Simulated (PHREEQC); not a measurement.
Part of a PHREEQC output (ion-association model, phreeqc.dat) (species under 1e-09 mol/kgw left out):

```
Initial solution 1.

-----------------------------Solution composition------------------------------

	Elements           Molality       Moles

	C(4)              1.000e-04   1.000e-04
	K                 2.000e-04   2.000e-04
	Mg                1.200e-02   1.200e-02
	S(6)              1.200e-02   1.200e-02

----------------------------Description of solution----------------------------

                                       pH  =   8.485      Charge balance
                                       pe  =   4.000
    Specific Conductance (µS/cm,  57°C)  = 2492
                        Density (g/cm³)  =   0.98614
                               Volume (L)  =   1.01554
                        Activity of water  =   1.000
                 Ionic strength (mol/kgw)  =   2.539e-02
                       Mass of water (kg)  =   1.000e+00
                 Total alkalinity (eq/kg)  =   2.000e-04
                       Total CO2 (mol/kg)  =   1.000e-04
                       Temperature (°C)  =  57.00
                  Electrical balance (eq)  =   3.623e-11
 Percent error, 100*(Cat-|An|)/(Cat+|An|)  =   0.00
                               Iterations  =   5
                                  Total H  = 1.110126e+02
                                  Total O  = 5.555461e+01

----------------------------Distribution of species----------------------------

                                               Log       Log       Log    mole V
   Species          Molality    Activity  Molality  Activity     Gamma  cm³/mol

   OH-             2.955e-05   2.498e-05    -4.529    -4.602    -0.073     -3.70
   H+              3.749e-09   3.277e-09    -8.426    -8.485    -0.058      0.00
   H2O             5.551e+01   9.997e-01     1.744    -0.000     0.000     18.30
C(4)          1.000e-04
   HCO3-           8.412e-05   7.207e-05    -4.075    -4.142    -0.067     25.98
   MgCO3           8.245e-06   8.293e-06    -5.084    -5.081     0.003    -17.10
   MgHCO3+         4.300e-06   3.649e-06    -5.367    -5.438    -0.071      6.01
   CO3-2           2.881e-06   1.552e-06    -5.540    -5.809    -0.269     -5.24
   CO2             4.552e-07   4.579e-07    -6.342    -6.339     0.003     36.03
K             2.000e-04
   K+              1.925e-04   1.629e-04    -3.715    -3.788    -0.072      9.82
   KSO4-           7.453e-06   6.386e-06    -5.128    -5.195    -0.067     34.45
Mg            1.200e-02
   Mg+2            6.267e-03   3.425e-03    -2.203    -2.465    -0.262    -22.57
   MgSO4           5.660e-03   5.694e-03    -2.247    -2.245     0.003      6.66
   MgOH+           5.979e-05   5.157e-05    -4.223    -4.288    -0.064     (0)
   MgCO3           8.245e-06   8.293e-06    -5.084    -5.081     0.003    -17.10
   MgHCO3+         4.300e-06   3.649e-06    -5.367    -5.438    -0.071      6.01
S(6)          1.200e-02
   SO4-2           6.332e-03   3.369e-03    -2.198    -2.473    -0.274     16.70
   MgSO4           5.660e-03   5.694e-03    -2.247    -2.245     0.003      6.66
   KSO4-           7.453e-06   6.386e-06    -5.128    -5.195    -0.067     34.45
   HSO4-           2.744e-09   2.334e-09    -8.562    -8.632    -0.070     41.52

------------------------------Saturation indices-------------------------------

  Phase               SI** log IAP   log K(330 K,   1 atm)

  CO2(g)           -4.58     -6.34   -1.76  CO2
  H2(g)           -25.11    -28.24   -3.14  H2
  H2O(g)           -0.77     -0.00    0.77  H2O
  O2(g)           -23.51    -26.57   -3.06  O2

**For a gas, SI = log10(fugacity). Fugacity = pressure * phi / 1 atm.
  For ideal gases, phi = 1.
```

**Question.** What share of the S does its main species hold, and what mean charge does dissolved S carry?

**Answer.** SO4-2 holds 53 % of the S; over all its species the charge per S is -1.06.

This is a speciation only: nothing precipitates in the calculation. Complexes and solids missing from the database can't appear. Constants without temperature data keep their 25 °C values here. Rows of some solids may be left out of the saturation table. The pe isn't typed and stays at its default of 4, so the indices of metals, sulfur and redox gases mean little. Solids whose constants lack an enthalpy keep their 25 °C log K in the table.
